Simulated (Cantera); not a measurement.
A perfectly stirred reactor is fed with 1.02 % C2H6, 7.61 % O2, 91.4 % N2, at 0.450 bar; it is adiabatic with a 800 K inlet, and is followed from long to short residence time, starting on the burning branch (τ in s: 0.18, 0.086, 0.041, 0.019, 0.009, 0.0042, 0.002, 0.00093, 0.00044, 0.00021, 9.6e-05, 4.5e-05, 2.1e-05).

Computed with Cantera and GRI-Mech 3.0 (53 species, 325 reactions).

x: mole fraction; the columns are a selection and need not sum to one.

```json
[
 {"τ (s)": "0.18", "T (K)": "1224", "x C2H6": "7.64e-6", "x O2": "0.0405", "x H2O": "0.0303", "x NO2": "9.79e-10", "x H": "…"},
 {"τ (s)": "0.086", "T (K)": "1219", "x C2H6": "1.25e-5", "x O2": "0.0408", "x H2O": "0.0302", "x NO2": "6.24e-10", "x H": "…"},
 {"τ (s)": "0.041", "T (K)": "1211", "x C2H6": "2.14e-5", "x O2": "0.0412", "x H2O": "0.0301", "x NO2": "4.32e-10", "x H": "…"},
 {"τ (s)": "0.019", "T (K)": "1195", "x C2H6": "4.24e-5", "x O2": "0.0421", "x H2O": "0.0297", "x NO2": "3.07e-10", "x H": "…"},
 {"τ (s)": "0.0090", "T (K)": "800", "x C2H6": "0.0102", "x O2": "0.0761", "x H2O": "<1e-12", "x NO2": "<1e-12", "x H": "<1e-12"},
 {"τ (s)": "0.0042", "T (K)": "800", "x C2H6": "0.0102", "x O2": "0.0761", "x H2O": "<1e-12", "x NO2": "<1e-12", "x H": "<1e-12"},
 {"τ (s)": "0.0020", "T (K)": "800", "x C2H6": "0.0102", "x O2": "0.0761", "x H2O": "<1e-12", "x NO2": "<1e-12", "x H": "<1e-12"},
 {"τ (s)": "0.00093", "T (K)": "800", "x C2H6": "0.0102", "x O2": "0.0761", "x H2O": "<1e-12", "x NO2": "<1e-12", "x H": "<1e-12"},
 {"τ (s)": "0.00044", "T (K)": "800", "x C2H6": "0.0102", "x O2": "0.0761", "x H2O": "<1e-12", "x NO2": "<1e-12", "x H": "<1e-12"},
 {"τ (s)": "0.00021", "T (K)": "800", "x C2H6": "0.0102", "x O2": "0.0761", "x H2O": "<1e-12", "x NO2": "<1e-12", "x H": "<1e-12"},
 {"τ (s)": "9.6e-5", "T (K)": "800", "x C2H6": "0.0102", "x O2": "0.0761", "x H2O": "<1e-12", "x NO2": "<1e-12", "x H": "<1e-12"},
 {"τ (s)": "4.5e-5", "T (K)": "800", "x C2H6": "0.0102", "x O2": "0.0761", "x H2O": "<1e-12", "x NO2": "<1e-12", "x H": "<1e-12"},
 {"τ (s)": "2.1e-5", "T (K)": "800", "x C2H6": "0.0102", "x O2": "0.0761", "x H2O": "<1e-12", "x NO2": "<1e-12", "x H": "<1e-12"}
]
```

Q: Some entries are withheld; supply them.

A: 
- 0.18, x H: 1.57e-5
- 0.086, x H: 2.87e-5
- 0.041, x H: 4.99e-5
- 0.019, x H: 7.88e-5
